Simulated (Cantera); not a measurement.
Cantera run:

```python
import numpy as np
import cantera as ct

gas_names = """
    Fe FeO N NO NO2 NO3 N2 N2O O O2 O3 S SN SO SO2 SO3 S2 S2O S8
""".split()
cond_names = """
    Fe(a) Fe(c) Fe(d) Fe(L) FeO(s) FeO(L) FeS(a) FeS(b) FeS(c) FeS(L) FeSO4(s) FeS2(s) Fe2O3(s)
    Fe2S3O12(s) Fe3O4(s) S(cr1) S(cr2) S(L)
""".split()


# ... load() reads the species with a 1 bar reference pressure and builds the phases ...
atoms = {
    'Fe2O3': {'Fe': 2, 'O': 3},
    'SO3': {'S': 1, 'O': 3},
    'N2': {'N': 2},
    'SO2': {'S': 1, 'O': 2},
}
top_T = {'FeSO4(s)': 950, 'FeS2(s)': 1010, 'Fe2O3(s)': 1830, 'Fe2S3O12(s)': 1100, 'Fe3O4(s)': 1870}  # K; cautious upper limits of use, not melting points


# ... equilibrate(T, P, feed) seeds the gas with the atoms and calls Mixture.equilibrate('TP', solver="vcs", rtol=1e-11, max_steps=5000) ...
results = []
feed = {'Fe2O3': 1, 'SO3': 0.37, 'N2': 4.5, 'SO2': 0.58}  # mol
for P in [1000, 2300, 5400, 13000, 29000, 68000, 160000, 370000, 860000, 2000000]:
    for T in [1048, 1098, 1148, 1198, 1248, 1298, 1348, 1398, 1448, 1498, 1548, 1598, 1648, 1698]:
        mix = equilibrate(T, P, feed)
        results.append((T, P, feed, dict(zip(mix.species_names, mix.species_moles))))

for T, P, feed, n in results:
    print(f"{T:7g} {P:10.4g}  " + (" + ".join(c for c in cond_names if n.get(c, 0) > 1e-12) or "gas only"))
```

Result:

```
   1048       1000  Fe2O3(s)
   1098       1000  Fe2O3(s)
   1148       1000  Fe2O3(s)
   1198       1000  Fe2O3(s)
   1248       1000  Fe2O3(s)
   1298       1000  Fe2O3(s)
   1348       1000  Fe2O3(s)
   1398       1000  Fe2O3(s) + Fe3O4(s)
   1448       1000  Fe3O4(s)
   1498       1000  Fe3O4(s)
   1548       1000  Fe3O4(s)
   1598       1000  Fe3O4(s)
   1648       1000  Fe3O4(s)
   1698       1000  Fe3O4(s)
   1048       2300  Fe2O3(s)
   1098       2300  Fe2O3(s)
   1148       2300  Fe2O3(s)
   1198       2300  Fe2O3(s)
   1248       2300  Fe2O3(s)
   1298       2300  Fe2O3(s)
   1348       2300  Fe2O3(s)
   1398       2300  Fe2O3(s)
   1448       2300  Fe2O3(s) + Fe3O4(s)
   1498       2300  Fe3O4(s)
   1548       2300  Fe3O4(s)
   1598       2300  Fe3O4(s)
   1648       2300  Fe3O4(s)
   1698       2300  Fe3O4(s)
   1048       5400  Fe2O3(s)
   1098       5400  Fe2O3(s)
   1148       5400  Fe2O3(s)
   1198       5400  Fe2O3(s)
   1248       5400  Fe2O3(s)
   1298       5400  Fe2O3(s)
   1348       5400  Fe2O3(s)
   1398       5400  Fe2O3(s)
   1448       5400  Fe2O3(s)
   1498       5400  Fe3O4(s)
   1548       5400  Fe3O4(s)
   1598       5400  Fe3O4(s)
   1648       5400  Fe3O4(s)
   1698       5400  Fe3O4(s)
   1048    1.3e+04  Fe2O3(s)
   1098    1.3e+04  Fe2O3(s)
   1148    1.3e+04  Fe2O3(s)
   1198    1.3e+04  Fe2O3(s)
   1248    1.3e+04  Fe2O3(s)
   1298    1.3e+04  Fe2O3(s)
   1348    1.3e+04  Fe2O3(s)
   1398    1.3e+04  Fe2O3(s)
   1448    1.3e+04  Fe2O3(s)
   1498    1.3e+04  Fe2O3(s) + Fe3O4(s)
   1548    1.3e+04  Fe3O4(s)
   1598    1.3e+04  Fe3O4(s)
   1648    1.3e+04  Fe3O4(s)
   1698    1.3e+04  Fe3O4(s)
   1048    2.9e+04  Fe2O3(s)
   1098    2.9e+04  Fe2O3(s)
   1148    2.9e+04  Fe2O3(s)
   1198    2.9e+04  Fe2O3(s)
   1248    2.9e+04  Fe2O3(s)
   1298    2.9e+04  Fe2O3(s)
   1348    2.9e+04  Fe2O3(s)
   1398    2.9e+04  Fe2O3(s)
   1448    2.9e+04  Fe2O3(s)
   1498    2.9e+04  Fe2O3(s)
   1548    2.9e+04  Fe2O3(s) + Fe3O4(s)
   1598    2.9e+04  Fe3O4(s)
   1648    2.9e+04  Fe3O4(s)
   1698    2.9e+04  Fe3O4(s)
   1048    6.8e+04  Fe2O3(s)
   1098    6.8e+04  Fe2O3(s)
   1148    6.8e+04  Fe2O3(s)
   1198    6.8e+04  Fe2O3(s)
   1248    6.8e+04  Fe2O3(s)
   1298    6.8e+04  Fe2O3(s)
   1348    6.8e+04  Fe2O3(s)
   1398    6.8e+04  Fe2O3(s)
   1448    6.8e+04  Fe2O3(s)
   1498    6.8e+04  Fe2O3(s)
   1548    6.8e+04  Fe2O3(s)
   1598    6.8e+04  Fe3O4(s)
   1648    6.8e+04  Fe3O4(s)
   1698    6.8e+04  Fe3O4(s)
   1048    1.6e+05  Fe2O3(s)
   1098    1.6e+05  Fe2O3(s)
   1148    1.6e+05  Fe2O3(s)
   1198    1.6e+05  Fe2O3(s)
   1248    1.6e+05  Fe2O3(s)
   1298    1.6e+05  Fe2O3(s)
   1348    1.6e+05  Fe2O3(s)
   1398    1.6e+05  Fe2O3(s)
   1448    1.6e+05  Fe2O3(s)
   1498    1.6e+05  Fe2O3(s)
   1548    1.6e+05  Fe2O3(s)
   1598    1.6e+05  Fe2O3(s) + Fe3O4(s)
   1648    1.6e+05  Fe3O4(s)
   1698    1.6e+05  Fe3O4(s)
   1048    3.7e+05  Fe2O3(s)
   1098    3.7e+05  Fe2O3(s)
   1148    3.7e+05  Fe2O3(s)
   1198    3.7e+05  Fe2O3(s)
   1248    3.7e+05  Fe2O3(s)
   1298    3.7e+05  Fe2O3(s)
   1348    3.7e+05  Fe2O3(s)
   1398    3.7e+05  Fe2O3(s)
   1448    3.7e+05  Fe2O3(s)
   1498    3.7e+05  Fe2O3(s)
   1548    3.7e+05  Fe2O3(s)
   1598    3.7e+05  Fe2O3(s)
   1648    3.7e+05  Fe2O3(s) + Fe3O4(s)
   1698    3.7e+05  Fe3O4(s)
   1048    8.6e+05  Fe2O3(s)
   1098    8.6e+05  Fe2O3(s)
   1148    8.6e+05  Fe2O3(s)
   1198    8.6e+05  Fe2O3(s)
   1248    8.6e+05  Fe2O3(s)
   1298    8.6e+05  Fe2O3(s)
   1348    8.6e+05  Fe2O3(s)
   1398    8.6e+05  Fe2O3(s)
   1448    8.6e+05  Fe2O3(s)
   1498    8.6e+05  Fe2O3(s)
   1548    8.6e+05  Fe2O3(s)
   1598    8.6e+05  Fe2O3(s)
   1648    8.6e+05  Fe2O3(s)
   1698    8.6e+05  Fe2O3(s) + Fe3O4(s)
   1048      2e+06  Fe2O3(s) + Fe2S3O12(s)
   1098      2e+06  Fe2O3(s)
   1148      2e+06  Fe2O3(s)
   1198      2e+06  Fe2O3(s)
   1248      2e+06  Fe2O3(s)
   1298      2e+06  Fe2O3(s)
   1348      2e+06  Fe2O3(s)
   1398      2e+06  Fe2O3(s)
   1448      2e+06  Fe2O3(s)
   1498      2e+06  Fe2O3(s)
   1548      2e+06  Fe2O3(s)
   1598      2e+06  Fe2O3(s)
   1648      2e+06  Fe2O3(s)
   1698      2e+06  Fe2O3(s)
```

Method: chemical equilibrium by Gibbs-energy minimisation in Cantera with the NASA 1993 tables (ideal gas, pure condensed phases). Mutual solubility and eutectic melting of coexisting phases are not modelled.
